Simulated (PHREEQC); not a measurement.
PHREEQC input (ion-association model, wateq4f.dat):

```
SOLUTION_SPECIES
  PO4-3 + 3H+ = H3PO4  # constants of phreeqc.dat
    -log_k 21.721
    -delta_h -10.1 kJ
SOLUTION 1
  temp 25
  units mol/kgw
  pH 7 charge
  P 0.28
  K 0.28
  Si 0.00035
  C(4) 1 CO2(g) 0
END
```

Output:

```
Initial solution 1.

-----------------------------Solution composition------------------------------

	Elements           Molality       Moles

	C(4)              3.232e-02   3.232e-02  Equilibrium with CO2(g)
	K                 2.800e-01   2.800e-01
	P                 2.800e-01   2.800e-01
	Si                3.500e-04   3.500e-04

----------------------------Description of solution----------------------------

                                       pH  =   4.296      Charge balance
                                       pe  =   4.000
                        Activity of water  =   0.990
                 Ionic strength (mol/kgw)  =   2.809e-01
                       Mass of water (kg)  =   1.000e+00
                 Total alkalinity (eq/kg)  =   3.744e-16
                       Total CO2 (mol/kg)  =   3.232e-02
                       Temperature (°C)  =  25.00
                  Electrical balance (eq)  =  -3.002e-15
 Percent error, 100*(Cat-|An|)/(Cat+|An|)  =  -0.00
                               Iterations  =  12
                                  Total H  = 1.115746e+02
                                  Total O  = 5.669267e+01

----------------------------Distribution of species----------------------------

                                               Log       Log       Log    mole V
   Species          Molality    Activity  Molality  Activity     Gamma  cm³/mol

   H+              6.449e-05   5.060e-05    -4.191    -4.296    -0.105      0.00
   OH-             2.883e-10   1.958e-10    -9.540    -9.708    -0.168     (0)
   H2O             5.551e+01   9.899e-01     1.744    -0.004     0.000     18.07
C(4)          3.232e-02
   CO2             3.191e-02   3.405e-02    -1.496    -1.468     0.028     (0)
   HCO3-           4.083e-04   2.962e-04    -3.389    -3.528    -0.139     (0)
   CO3-2           9.905e-10   2.745e-10    -9.004    -9.561    -0.557     (0)
H(0)          3.399e-20
   H2              1.699e-20   1.813e-20   -19.770   -19.742     0.028     (0)
K             2.800e-01
   K+              2.799e-01   1.920e-01    -0.553    -0.717    -0.164     (0)
   KHPO4-          1.275e-04   9.247e-05    -3.895    -4.034    -0.139     (0)
O(0)          0.000e+00
   O2              0.000e+00   0.000e+00   -52.934   -52.906     0.028     (0)
P             2.800e-01
   H2PO4-          2.775e-01   2.014e-01    -0.557    -0.696    -0.139     (0)
   H3PO4           1.406e-03   1.500e-03    -2.852    -2.824     0.028     (0)
   HPO4-2          9.351e-04   2.471e-04    -3.029    -3.607    -0.578     (0)
   KHPO4-          1.275e-04   9.247e-05    -3.895    -4.034    -0.139     (0)
   PO4-3           4.398e-11   2.201e-12   -10.357   -11.657    -1.301     (0)
Si            3.500e-04
   H4SiO4          3.500e-04   3.734e-04    -3.456    -3.428     0.028     (0)
   H3SiO4-         1.570e-09   1.088e-09    -8.804    -8.963    -0.159     (0)
   H2SiO4-2        5.277e-18   1.462e-18   -17.278   -17.835    -0.557     (0)

------------------------------Saturation indices-------------------------------

  Phase               SI** log IAP   log K(298 K,   1 atm)

  Chalcedony        0.13     -3.42   -3.55  SiO2
  CO2(g)            0.00     -1.47   -1.47  CO2
  Cristobalite      0.17     -3.42   -3.59  SiO2
  H2(g)           -16.59    -19.74   -3.15  H2
  H2O(g)           -1.51     -0.00    1.51  H2O
  O2(g)           -50.01    -52.91   -2.89  O2
  Quartz            0.56     -3.42   -3.98  SiO2
  Silicagel        -0.40     -3.42   -3.02  SiO2
  SiO2(a)          -0.71     -3.42   -2.71  SiO2

**For a gas, SI = log10(fugacity). Fugacity = pressure * phi / 1 atm.
  For ideal gases, phi = 1.
```

Precipitation was switched off in this run. Saturation is exceeded, for instance for Quartz (slow to form), Chalcedony (slow to form); the values hold only as long as no solid forms. Species that the database lacks are ignored. H3PO4, which wateq4f.dat lacks, is added to it with the constant of phreeqc.dat. Rows of some solids may be left out of the saturation table. The pe isn't typed and stays at its default of 4, so the indices of metals, sulfur and redox gases mean little.
